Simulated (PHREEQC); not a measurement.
PHREEQC input (Pitzer model, pitzer.dat):

```
SOLUTION 1
  temp 20
  units mmol/kgw
  pH 2.4
  Na 48.7
  K 0.931
  Ca 5.87
  Mg 20.7
  Cl 34.9
  S(6) 42.9
  Ba 0.02
END
```

Output:

```
Initial solution 1.

-----------------------------Solution composition------------------------------

	Elements           Molality       Moles

	Ba                2.000e-05   2.000e-05
	Ca                5.870e-03   5.870e-03
	Cl                3.490e-02   3.490e-02
	K                 9.310e-04   9.310e-04
	Mg                2.070e-02   2.070e-02
	Na                4.870e-02   4.870e-02
	S(6)              4.290e-02   4.290e-02

----------------------------Description of solution----------------------------

                                       pH  =   2.400
                                       pe  =   4.000
    Specific Conductance (µS/cm,  20°C)  = 10329
                        Density (g/cm³)  =   1.00463
                               Volume (L)  =   1.00262
                        Activity of water  =   0.998
                 Ionic strength (mol/kgw)  =   1.781e-01
                       Mass of water (kg)  =   1.000e+00
                 Total alkalinity (eq/kg)  =  -9.353e-03
                       Temperature (°C)  =  20.00
                  Electrical balance (eq)  =  -8.536e-03
 Percent error, 100*(Cat-|An|)/(Cat+|An|)  =  -3.79
                               Iterations  =  11
                         Gamma iterations  =   4
                      Osmotic coefficient  =   0.80505
                         Density of water  =   0.99820
                                  Total H  = 1.110218e+02
                                  Total O  = 5.567782e+01

----------------------------Distribution of species----------------------------

                                                    MacInnes  MacInnes
                                MacInnes       Log       Log       Log    mole V
   Species          Molality    Activity  Molality  Activity     Gamma  cm³/mol

   H+              5.432e-03   3.981e-03    -2.265    -2.400    -0.135      0.00
   OH-             2.576e-12   1.716e-12   -11.589   -11.766    -0.177     -3.78
   H2O             5.551e+01   9.977e-01     1.744    -0.001     0.000     18.05
Ba            2.000e-05
   Ba+2            2.000e-05   5.143e-06    -4.699    -5.289    -0.590    -12.10
Ca            5.870e-03
   Ca+2            5.870e-03   1.350e-03    -2.231    -2.870    -0.638    -17.36
Cl            3.490e-02
   Cl-             3.490e-02   2.534e-02    -1.457    -1.596    -0.139     18.25
K             9.310e-04
   K+              9.310e-04   6.860e-04    -3.031    -3.164    -0.133      9.15
Mg            2.070e-02
   Mg+2            2.070e-02   5.605e-03    -1.684    -2.251    -0.567    -20.81
   MgOH+           1.870e-12   1.399e-12   -11.728   -11.854    -0.126     (0)
Na            4.870e-02
   Na+             4.870e-02   3.663e-02    -1.312    -1.436    -0.124     -1.23
S(6)          4.290e-02
   SO4-2           3.898e-02   8.763e-03    -1.409    -2.057    -0.648     15.73
   HSO4-           3.921e-03   2.896e-03    -2.407    -2.538    -0.132     40.25

------------------------------Saturation indices-------------------------------

  Phase               SI** log IAP   log K(293 K,   1 atm)

  Arcanite         -6.44     -8.38   -1.95  K2SO4
  Barite            2.55     -7.35   -9.89  BaSO4
  Bischofite      -10.10     -5.45    4.65  MgCl2:6H2O
  Brucite         -14.84    -25.78  -10.94  Mg(OH)2
  Carnallite      -14.61    -10.21    4.40  KMgCl3:6H2O
  Epsomite         -2.43     -4.32   -1.89  MgSO4:7H2O
  Glaserite       -11.16    -15.04   -3.88  NaK3(SO4)2
  Glauberite       -4.55     -9.86   -5.31  Na2Ca(SO4)2
  Goergeyite       -3.36    -33.02  -29.66  K2Ca5(SO4)6H2O
  Gypsum           -0.33     -4.93   -4.60  CaSO4:2H2O
  H2O(g)           -1.63     -0.00    1.63  H2O
  Halite           -4.60     -3.03    1.57  NaCl
  Hexahydrite      -2.76     -4.31   -1.55  MgSO4:6H2O
  Kainite          -8.88     -9.07   -0.19  KMgClSO4:3H2O
  Kieserite        -4.12     -4.31   -0.18  MgSO4:H2O
  Leonhardite      -3.43     -4.31   -0.89  MgSO4:4H2O
  Leonite          -8.72    -12.70   -3.98  K2Mg(SO4)2:4H2O
  MgCl2_2H2O      -20.43     -5.45   14.98  MgCl2:2H2O
  MgCl2_4H2O      -12.53     -5.45    7.08  MgCl2:4H2O
  Mirabilite       -3.48     -4.94   -1.46  Na2SO4:10H2O
  Misenite        -43.30    -54.11  -10.81  K8H6(SO4)7
  Pentahydrite     -3.03     -4.31   -1.28  MgSO4:5H2O
  Polyhalite       -8.81    -22.55  -13.74  K2MgCa2(SO4)4:2H2O
  Portlandite     -21.21    -26.40   -5.19  Ca(OH)2
  Schoenite        -8.37    -12.70   -4.33  K2Mg(SO4)2:6H2O
  Sylvite          -5.60     -4.76    0.84  KCl
  Syngenite        -6.98    -13.31   -6.33  K2Ca(SO4)2:H2O
  Thenardite       -4.65     -4.93   -0.28  Na2SO4

**For a gas, SI = log10(fugacity). Fugacity = pressure * phi / 1 atm.
  For ideal gases, phi = 1.
```

No solid was allowed to form. Saturation is exceeded, for instance for Barite; the values hold only as long as no solid forms. Species that the database lacks are ignored. Rows of some solids may be left out of the saturation table. The pe isn't typed and stays at its default of 4, so the indices of metals, sulfur and redox gases mean little.
